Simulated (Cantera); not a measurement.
Standard-state values (1 bar) from the NASA 1993 polynomials, evaluated with Cantera. Values are per mole of reaction as written; species without (g) are pure solids or liquids, kept so even where they would boil at 1 bar. NbO: taken at fixed stoichiometry.

**Question.** Between 300 and 2873 K, where is each reaction favourable under standard conditions?
- NbO + 2 N(g) = N2O(g) + Nb

**Answer.** 
- NbO + 2 N(g) = N2O(g) + Nb: ΔG° is -415 kJ at 300 K and -92 kJ at 2873 K; it stays negative (K > 1). ΔH° is -525 kJ and ΔS° -151 J/K at 2873 K.
